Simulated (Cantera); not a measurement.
**Silicon oxide and oxynitride deposition: TEOS + CO2 + H2 + O3**

Input: 1 mol TEOS, 2 mol CO2, 9.4 mol H2, 5.8 mol O3.

Equilibrium computed with Cantera from the NASA thermochemical tables; the gas is ideal and each condensed phase is pure. Candidate condensed phases: C, C6H6, C7H8, C8H18, H2O, Si, SiC, SiO2; 123 gas species. The feed counts by its element totals alone. The tables hold silica as quartz up to 1696 K and as liquid above; real silica turns to tridymite and cristobalite and melts near 1996 K. The numbers say what is thermodynamically allowed, not how fast it happens.

### Question
Map the stable condensed phases over T = 900, 1000, 1100, 1200, 1300, 1400, 1500, 1600, 1700, 1800, 1900 °C and P in Pa = 5, 21, 85, 350, 1400, 5900, 24000, 100000.

### Answer
```
T in °C \ P in Pa
              5     21     85    350   1400   5900  24000 100000
   1900       A      A      A      A      A      B      B      B
   1800       A      A      A      A      B      B      B      B
   1700       A      A      A      B      B      B      B      B
   1600       A      B      B      B      B      B      B      B
   1500       B      B      B      B      B      B      B      B
   1400       B      B      B      B      B      B      B      B
   1300       B      B      B      B      B      B      B      B
   1200       B      B      B      B      B      B      B      B
   1100       B      B      B      B      B      B      B      B
   1000       B      B      B      B      B      B      B      B
    900       B      B      B      B      B      B      B      B
```
A: gas only; B: SiO2.
